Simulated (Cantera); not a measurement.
Equilibrium for thermal oxidation and active oxidation of silicon: Si + CO₂ + N₂

Input: 1 mol Si, 5 mol CO₂, 780 mol N₂.

These are equilibrium values from Cantera (NASA tables, ideal gas, pure condensed phases), not measurements of a reactor. Candidate condensed phases: C, Si, SiC, SiO₂, Si₂N₂O, Si₃N₄; 34 gas species. The tables hold silica as quartz up to 1696 K and as liquid above; real silica turns to tridymite and cristobalite and melts near 1996 K. Equilibrium is a limit: real reactors are often held back by kinetics, nucleation or transport.

Stable condensed phases:

```
T in K \ P in Pa
            0.10    0.75     5.6      42     320    2400   18000  130000 1000000
   2075        A       A       A       A       A       A       B       B       B
   1975        A       A       A       A       A       B       B       B       B
   1875        A       A       A       A       B       B       B       B       B
   1775        A       A       A       B       B       B       B       B       B
   1675        A       A       B       B       B       B       B       B       B
   1575        A       B       B       B       B       B       B       B       B
   1475        B       B       B       B       B       B       B       B       B
   1375        B       B       B       B       B       B       B       B       B
   1275        B       B       B       B       B       B       B       B       B
   1175        B       B       B       B       B       B       B       B       B
   1075        B       B       B       B       B       B       B       B       B
```

A: gas only; B: SiO₂.
